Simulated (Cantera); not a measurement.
**Hydrogen reduction and annealing atmospheres: FeS2 + H2**

Feed: 1 mol FeS2, a varied amount of H2, equilibrated at 1.20 bar.

Equilibrium computed with Cantera from the NASA thermochemical tables; the gas is ideal and each condensed phase is pure. Candidate condensed phases: Fe, FeS, FeS2, S; 8 gas species. Metal and sulfide melt together well below either melting point, which pure phases cannot show. Mutual solubility and eutectic melting of coexisting phases are not modelled. FeS: taken at fixed stoichiometry. Equilibrium is a limit: real reactors are often held back by kinetics, nucleation or transport.

Question: Map the stable condensed phases over T = 625, 675, 725, 775, 825, 875, 925, 975, 1025, 1075, 1125, 1175, 1225, 1275 K and n(H2) in mol = 130, 160, 200, 250, 320, 400, 500, 640, 800.

Answer: 
```
T in K \ n(H2) in mol
         130 160 200 250 320 400 500 640 800
   1275    A   B   B   B   C   C   C   C   C
   1225    A   A   A   B   B   B   C   C   C
   1175    A   A   A   A   B   B   B   C   C
   1125    A   A   A   A   A   B   B   B   C
   1075    A   A   A   A   A   A   A   B   B
   1025    A   A   A   A   A   A   A   A   B
    975    A   A   A   A   A   A   A   A   A
    925    A   A   A   A   A   A   A   A   A
    875    A   A   A   A   A   A   A   A   A
    825    A   A   A   A   A   A   A   A   A
    775    A   A   A   A   A   A   A   A   A
    725    A   A   A   A   A   A   A   A   A
    675    A   A   A   A   A   A   A   A   A
    625    A   A   A   A   A   A   A   A   A
```
A: FeS; B: Fe + FeS; C: Fe.
